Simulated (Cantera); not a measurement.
# Ti + O2 + N2 + CO2 (metals in furnace atmospheres)

Feed: 1 mol Ti, 0.044 mol O2, 220 mol N2, 0.084 mol CO2, equilibrated at 0.0160 bar.

Method: chemical equilibrium by Gibbs-energy minimisation in Cantera with the NASA 1993 tables (ideal gas, pure condensed phases). Candidate condensed phases: C, Ti, TiC, TiN, TiO, TiO2, Ti2O3, Ti3O5, Ti4O7; 27 gas species. Mutual solubility and eutectic melting of coexisting phases are not modelled. TiN: taken at fixed stoichiometry. Condensed phases not in the tables: Magnéli phases beyond Ti4O7. The numbers say what is thermodynamically allowed, not how fast it happens.

```tsv
T (K)	log p N2	log p CO	log p CO2	n TiN(s)	n TiO2(rutile)	n Ti4O7(s)	n Ti3O5(s)
873	-1.80	-5.21	-9.17	0.914	0.0860	0	0
973	-1.80	-5.21	-9.05	0.914	0.0860	0	0
1073	-1.80	-5.21	-8.97	0.902	0	0.0246	0
1173	-1.80	-5.21	-8.93	0.902	0	0.0246	0
1273	-1.80	-5.21	-8.91	0.897	0	0	0.0344
1373	-1.80	-5.21	-8.90	0.897	0	0	0.0344
1473	-1.80	-5.21	-8.90	0.897	0	0	0.0344
1573	-1.80	-5.21	-8.89	0.897	0	0	0.0344
```
log p: log10 of the partial pressure in bar; n: condensed amount in mol.

From 873 K to 973 K the condensed part is TiN(s) + TiO2(rutile). From 1073 K to 1173 K the condensed part is TiN(s) + Ti4O7(s). From 1273 K to 1573 K the condensed part is TiN(s) + Ti3O5(s).
